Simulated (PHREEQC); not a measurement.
PHREEQC input (Pitzer model, pitzer.dat):

```
SOLUTION 1
  temp 20
  units mol/kgw
  pH 7 charge
  Cl 2.14
  K 1.3
  Sr 0.035
  Li 0.77
END
```

Output:

```
Initial solution 1.

-----------------------------Solution composition------------------------------

	Elements           Molality       Moles

	Cl                2.140e+00   2.140e+00
	K                 1.300e+00   1.300e+00
	Li                7.700e-01   7.700e-01
	Sr                3.500e-02   3.500e-02

----------------------------Description of solution----------------------------

                                       pH  =   6.868      Charge balance
                                       pe  =   4.000
    Specific Conductance (µS/cm,  20°C)  = 134092
                        Density (g/cm³)  =   1.07540
                               Volume (L)  =   1.05552
                        Activity of water  =   0.926
                 Ionic strength (mol/kgw)  =   2.175e+00
                       Mass of water (kg)  =   1.000e+00
                 Total alkalinity (eq/kg)  =   1.812e-16
                       Temperature (°C)  =  20.00
                  Electrical balance (eq)  =  -2.648e-14
 Percent error, 100*(Cat-|An|)/(Cat+|An|)  =  -0.00
                               Iterations  =   6
                         Gamma iterations  =   4
                      Osmotic coefficient  =   1.00689
                         Density of water  =   0.99820
                                  Total H  = 1.110124e+02
                                  Total O  = 5.550622e+01

----------------------------Distribution of species----------------------------

                                                    MacInnes  MacInnes
                                MacInnes       Log       Log       Log    mole V
   Species          Molality    Activity  Molality  Activity     Gamma  cm³/mol

   OH-             1.055e-07   4.677e-08    -6.977    -7.330    -0.353     -0.66
   H+              1.055e-07   1.355e-07    -6.977    -6.868     0.109      0.00
   H2O             5.551e+01   9.259e-01     1.744    -0.033     0.000     18.05
Cl            2.140e+00
   Cl-             2.140e+00   1.215e+00     0.330     0.084    -0.246     19.16
K             1.300e+00
   K+              1.300e+00   8.931e-01     0.114    -0.049    -0.163     10.29
Li            7.700e-01
   Li+             7.700e-01   9.118e-01    -0.114    -0.040     0.073     -0.16
Sr            3.500e-02
   Sr+2            3.500e-02   1.024e-02    -1.456    -1.990    -0.534    -15.46

------------------------------Saturation indices-------------------------------

  Phase               SI** log IAP   log K(293 K,   1 atm)

  H2O(g)           -1.67     -0.03    1.63  H2O
  Sylvite          -0.81      0.04    0.84  KCl

**For a gas, SI = log10(fugacity). Fugacity = pressure * phi / 1 atm.
  For ideal gases, phi = 1.
```

This is a speciation only: nothing precipitates in the calculation. Complexes and solids missing from the database can't appear. Rows of some solids may be left out of the saturation table. The pe isn't typed and stays at its default of 4, so the indices of metals, sulfur and redox gases mean little.
